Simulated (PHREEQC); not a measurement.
PHREEQC input (Pitzer model, pitzer.dat):

```
SOLUTION 1
  temp 25
  units mol/kgw
  pH 7 charge
  Cl 4.1
  Sr 1
  Br 0.078
  K 0.078
END
```

Output (species under 1e-08 mol/kgw left out):

```
Initial solution 1.

-----------------------------Solution composition------------------------------

	Elements           Molality       Moles

	Br                7.800e-02   7.800e-02
	Cl                4.100e+00   4.100e+00
	K                 7.800e-02   7.800e-02
	Sr                1.000e+00   1.000e+00

----------------------------Description of solution----------------------------

                                       pH  =  -0.928      Charge balance
                                       pe  =   4.000
    Specific Conductance (µS/cm,  25°C)  = 391901
                        Density (g/cm³)  =   1.15608
                               Volume (L)  =   1.07638
                        Activity of water  =   0.827
                 Ionic strength (mol/kgw)  =   5.178e+00
                       Mass of water (kg)  =   1.000e+00
                 Total alkalinity (eq/kg)  =  -2.100e+00
                       Temperature (°C)  =  25.00
                  Electrical balance (eq)  =   2.887e-14
 Percent error, 100*(Cat-|An|)/(Cat+|An|)  =   0.00
                               Iterations  =  17
                         Gamma iterations  =   5
                      Osmotic coefficient  =   1.42934
                         Density of water  =   0.99704
                                  Total H  = 1.131124e+02
                                  Total O  = 5.550622e+01

----------------------------Distribution of species----------------------------

                                                    MacInnes  MacInnes
                                MacInnes       Log       Log       Log    mole V
   Species          Molality    Activity  Molality  Activity     Gamma  cm³/mol

   H+              2.100e+00   8.464e+00     0.322     0.928     0.605      0.00
   H2O             5.551e+01   8.274e-01     1.744    -0.082     0.000     18.07
Br            7.800e-02
   Br-             7.800e-02   6.105e-02    -1.108    -1.214    -0.106     26.11
Cl            4.100e+00
   Cl-             4.100e+00   2.443e+00     0.613     0.388    -0.225     19.97
K             7.800e-02
   K+              7.800e-02   9.029e-02    -1.108    -1.044     0.064     11.77
Sr            1.000e+00
   Sr+2            1.000e+00   1.641e+00     0.000     0.215     0.215    -11.40

------------------------------Saturation indices-------------------------------

  Phase               SI** log IAP   log K(298 K,   1 atm)

  H2O(g)           -1.59     -0.08    1.50  H2O
  Sylvite          -1.56     -0.66    0.90  KCl

**For a gas, SI = log10(fugacity). Fugacity = pressure * phi / 1 atm.
  For ideal gases, phi = 1.
```

This is a speciation only: nothing precipitates in the calculation. Species that the database lacks are ignored. In brines, pH and single-ion activities rest on the MacInnes convention. Rows of some solids may be left out of the saturation table. The pe isn't typed and stays at its default of 4, so the indices of metals, sulfur and redox gases mean little.
